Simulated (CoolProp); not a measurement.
A single-stage vapour-compression cycle with the fluid: evaporating at 262.15 K (dew point), condensing at 323.15 K (bubble point), superheat 8 K, subcooling 0 K, compressor efficiency 0.9, no pressure losses. The same conditions are run with several fluids, on thermodynamics alone (safety and materials aside).

The numbers come from the reference Helmholtz-energy equation of state of each fluid (isopentane: Lemmon 2006; R11: Jacobsen 1992; n-perfluoropentane: Gao 2022; R1336mzz(E): Akasaka 2023; dimethyl ether: Wu 2011; n-butane: Bücker 2006) in CoolProp.

| fluid | cooling COP | pressure ratio | discharge temperature (K) | refrigerating effect (kJ/kg) | volumetric capacity (kJ/m³) |
|---|---|---|---|---|---|
| isopentane | 2.96 | 9.80 | 325.3 | 246 | 168 |
| R11 | 3.18 | 9.64 | 352.4 | 144 | (withheld) |
| n-perfluoropentane | 2.17 | 11.7 | 323.1 | 44.3 | 100 |
| R1336mzz(E) | 2.67 | 9.78 | 323.1 | (withheld) | 308 |
| dimethyl ether | 2.97 | 6.42 | 354.1 | 313 | 1200 |
| n-butane | 2.93 | 7.43 | 330.6 | 260 | (withheld) |

### Question
Complete the blanks.

### Answer

- R11, volumetric capacity (kJ/m³): 219
- R1336mzz(E), refrigerating effect (kJ/kg): 93.5
- n-butane, volumetric capacity (kJ/m³): 462

The compression ends wet for: n-perfluoropentane; R1336mzz(E).
